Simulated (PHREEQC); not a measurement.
Part of a PHREEQC output (ion-association model, wateq4f.dat) (species under 1e-09 mol/kgw left out):

```
Initial solution 1.

-----------------------------Solution composition------------------------------

	Elements           Molality       Moles

	B                 2.400e-03   2.400e-03
	Cl                4.500e-04   4.500e-04
	Cu(2)             5.100e-03   5.100e-03
	F                 9.600e-03   9.600e-03
	Fe(3)             1.500e-04   1.500e-04
	S(6)              5.100e-03   5.100e-03

----------------------------Description of solution----------------------------

                                       pH  =   2.676      Charge balance
                                       pe  =   4.000
                        Activity of water  =   1.000
                 Ionic strength (mol/kgw)  =   1.806e-02
                       Mass of water (kg)  =   1.000e+00
                 Total alkalinity (eq/kg)  =  -9.900e-03
                       Temperature (°C)  =  25.00
                  Electrical balance (eq)  =   1.735e-18
 Percent error, 100*(Cat-|An|)/(Cat+|An|)  =   0.00
                               Iterations  =  12
                                  Total H  = 1.110213e+02
                                  Total O  = 5.552987e+01

----------------------------Distribution of species----------------------------

                                               Log       Log       Log    mole V
   Species          Molality    Activity  Molality  Activity     Gamma  cm³/mol

   H+              2.359e-03   2.107e-03    -2.627    -2.676    -0.049      0.00
   H2O             5.551e+01   9.997e-01     1.744    -0.000     0.000     18.07
B             2.400e-03
   BF4-            1.183e-03   1.027e-03    -2.927    -2.989    -0.062     (0)
   H3BO3           9.805e-04   9.846e-04    -3.009    -3.007     0.002     (0)
   BF3OH-          1.576e-04   1.367e-04    -3.802    -3.864    -0.062     (0)
   BF2(OH)2-       7.800e-05   6.767e-05    -4.108    -4.170    -0.062     (0)
   BF(OH)3-        3.950e-07   3.427e-07    -6.403    -6.465    -0.062     (0)
Cl            4.500e-04
   Cl-             4.471e-04   3.902e-04    -3.350    -3.409    -0.059     (0)
   CuCl+           2.921e-06   2.554e-06    -5.535    -5.593    -0.058     (0)
Cu(2)         5.100e-03
   Cu+2            4.006e-03   2.432e-03    -2.397    -2.614    -0.217     (0)
   CuSO4           1.047e-03   1.052e-03    -2.980    -2.978     0.002     (0)
   CuF+            4.418e-05   3.869e-05    -4.355    -4.412    -0.058     (0)
   CuCl+           2.921e-06   2.554e-06    -5.535    -5.593    -0.058     (0)
   CuOH+           1.319e-08   1.154e-08    -7.880    -7.938    -0.058     (0)
F             9.600e-03
   HF              2.752e-03   2.763e-03    -2.560    -2.559     0.002     (0)
   BF4-            1.183e-03   1.027e-03    -2.927    -2.989    -0.062     (0)
   F-              1.002e-03   8.742e-04    -2.999    -3.058    -0.059     (0)
   BF3OH-          1.576e-04   1.367e-04    -3.802    -3.864    -0.062     (0)
   FeF3            8.064e-05   8.097e-05    -4.093    -4.092     0.002     (0)
   BF2(OH)2-       7.800e-05   6.767e-05    -4.108    -4.170    -0.062     (0)
   FeF2+           6.650e-05   5.844e-05    -4.177    -4.233    -0.056     (0)
   CuF+            4.418e-05   3.869e-05    -4.355    -4.412    -0.058     (0)
   H2F2            1.981e-05   1.990e-05    -4.703    -4.701     0.002     (0)
   HF2-            1.063e-05   9.269e-06    -4.974    -5.033    -0.059     (0)
   FeF+2           2.816e-06   1.679e-06    -5.550    -5.775    -0.225     (0)
   BF(OH)3-        3.950e-07   3.427e-07    -6.403    -6.465    -0.062     (0)
Fe(3)         1.500e-04
   FeF3            8.064e-05   8.097e-05    -4.093    -4.092     0.002     (0)
   FeF2+           6.650e-05   5.844e-05    -4.177    -4.233    -0.056     (0)
   FeF+2           2.816e-06   1.679e-06    -5.550    -5.775    -0.225     (0)
   FeSO4+          3.202e-08   2.814e-08    -7.495    -7.551    -0.056     (0)
   FeOH+2          6.225e-09   3.711e-09    -8.206    -8.430    -0.225     (0)
   Fe+3            3.349e-09   1.212e-09    -8.475    -8.917    -0.441     (0)
   Fe(SO4)2-       1.489e-09   1.304e-09    -8.827    -8.885    -0.058     (0)
S(6)          5.100e-03
   SO4-2           3.558e-03   2.118e-03    -2.449    -2.674    -0.225     (0)
   CuSO4           1.047e-03   1.052e-03    -2.980    -2.978     0.002     (0)
   HSO4-           4.950e-04   4.339e-04    -3.305    -3.363    -0.057     (0)
   FeSO4+          3.202e-08   2.814e-08    -7.495    -7.551    -0.056     (0)
   Fe(SO4)2-       1.489e-09   1.304e-09    -8.827    -8.885    -0.058     (0)

------------------------------Saturation indices-------------------------------

  Phase               SI** log IAP   log K(298 K,   1 atm)

  Antlerite        -8.10      0.19    8.29  Cu3(OH)4SO4
  Atacamite        -7.95     -0.61    7.34  Cu2(OH)3Cl
  Brochantite     -12.41      2.93   15.34  Cu4(OH)6SO4
  Chalcanthite     -2.65     -5.29   -2.64  CuSO4:5H2O
  Cu(OH)2          -5.90      2.74    8.64  Cu(OH)2
  CuF2             -8.11     -8.73   -0.62  CuF2
  CuF2:2H2O        -4.18     -8.73   -4.55  CuF2:2H2O
  CuOCuSO4        -14.08     -2.55   11.53  CuO:CuSO4
  CuSO4            -8.30     -5.29    3.01  CuSO4
  Fe(OH)2.7Cl.3     0.33     -2.71   -3.04  Fe(OH)2.7Cl0.3
  Fe(OH)3(a)       -5.78     -0.89    4.89  Fe(OH)3
  Goethite          0.11     -0.89   -1.00  FeOOH
  H2(g)           -13.35    -16.50   -3.15  H2
  H2O(g)           -1.51     -0.00    1.51  H2O
  Hematite          2.23     -1.78   -4.01  Fe2O3
  JarositeH       -13.33    -18.72   -5.39  (H3O)Fe3(SO4)2(OH)6
  Langite         -13.86      2.93   16.79  Cu4(OH)6SO4:H2O
  Maghemite        -8.16     -1.78    6.39  Fe2O3
  Melanothallite  -13.16     -9.43    3.73  CuCl2
  O2(g)           -56.48    -59.38   -2.89  O2
  Tenorite         -4.88      2.74    7.62  CuO

**For a gas, SI = log10(fugacity). Fugacity = pressure * phi / 1 atm.
  For ideal gases, phi = 1.
```

Problem. What share of the Cu does its main species hold, and what mean charge does dissolved Cu carry?

Solution. Cu+2 holds 79 % of the Cu; over all its species the charge per Cu is 1.58.

No solid was allowed to form. Saturation is exceeded, for instance for Hematite (slow to form), Goethite (slow to form); the values hold only as long as no solid forms. Real BF4- forms and hydrolyses slowly; the run takes it at equilibrium. Fluoro complexes past AlF4- and FeF3 are missing from the database. Rows of some solids may be left out of the saturation table. The pe isn't typed and stays at its default of 4, so the indices of metals, sulfur and redox gases mean little.
